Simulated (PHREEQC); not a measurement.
Solution (25 °C): 1.6 mol LiCl, 0.059 mol MnCl2 and 2.7 mol MgCl2 per kg of water. Closed to the air; pH follows from the charge balance.

All values are PHREEQC results (Pitzer model, pitzer.dat), not measurements.

Task: Give the saturation index SI = log(IAP/K) of Bischofite (MgCl2:6H2O), MgCl2_4H2O (MgCl2:4H2O), before anything precipitates. Which could form?

Result: Bischofite -1.94; MgCl2_4H2O -3.93. All of them are undersaturated. (pH 4.18.)

In brines, pH and single-ion activities rest on the MacInnes convention.
